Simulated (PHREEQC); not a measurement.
PHREEQC input (ion-association model, phreeqc.dat):

```
SOLUTION 1
  temp 20
  units mmol/kgw
  pH 7 charge
  K 40
END
```

Output:

```
Initial solution 1.

-----------------------------Solution composition------------------------------

	Elements           Molality       Moles

	K                 4.000e-02   4.000e-02

----------------------------Description of solution----------------------------

                                       pH  =  12.685      Charge balance
                                       pe  =   4.000
    Specific Conductance (µS/cm,  20°C)  = 8509
                        Density (g/cm³)  =   1.00025
                               Volume (L)  =   1.00199
                        Activity of water  =   0.999
                 Ionic strength (mol/kgw)  =   4.000e-02
                       Mass of water (kg)  =   1.000e+00
                 Total alkalinity (eq/kg)  =   4.000e-02
                       Temperature (°C)  =  20.00
                  Electrical balance (eq)  =  -1.871e-13
 Percent error, 100*(Cat-|An|)/(Cat+|An|)  =  -0.00
                               Iterations  =   8
                                  Total H  = 1.110524e+02
                                  Total O  = 5.554622e+01

----------------------------Distribution of species----------------------------

                                               Log       Log       Log    mole V
   Species          Molality    Activity  Molality  Activity     Gamma  cm³/mol

   OH-             4.000e-02   3.310e-02    -1.398    -1.480    -0.082     -4.13
   H+              2.391e-13   2.066e-13   -12.621   -12.685    -0.064      0.00
   H2O             5.551e+01   9.986e-01     1.744    -0.001     0.000     18.05
H(0)          6.296e-37
   H2              3.148e-37   3.177e-37   -36.502   -36.498     0.004     28.61
K             4.000e-02
   K+              4.000e-02   3.314e-02    -1.398    -1.480    -0.082      8.97
O(0)          1.865e-21
   O2              9.323e-22   9.409e-22   -21.030   -21.026     0.004     29.98

------------------------------Saturation indices-------------------------------

  Phase               SI** log IAP   log K(293 K,   1 atm)

  H2(g)           -33.41    -36.50   -3.09  H2
  H2O(g)           -1.63     -0.00    1.63  H2O
  O2(g)           -18.17    -21.03   -2.85  O2

**For a gas, SI = log10(fugacity). Fugacity = pressure * phi / 1 atm.
  For ideal gases, phi = 1.
```

Precipitation was switched off in this run. Rows of some solids may be left out of the saturation table. The pe isn't typed and stays at its default of 4, so the indices of metals, sulfur and redox gases mean little.
